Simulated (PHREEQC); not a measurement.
Make-up at 25 °C: 0.27 mol/kgw HCl, 0.009 mol/kgw FeSO4 and 0.2 mol/kgw MgSO4. Closed to the air; pH follows from the charge balance.

Model: ion-association model, wateq4f.dat, run in PHREEQC.

Task: Give the saturation index SI = log(IAP/K) of Melanterite (FeSO4:7H2O), Epsomite (MgSO4:7H2O), before anything precipitates. Which could form?

Result: Melanterite -2.89; Epsomite -1.46. All of them are undersaturated. (pH 0.94.)
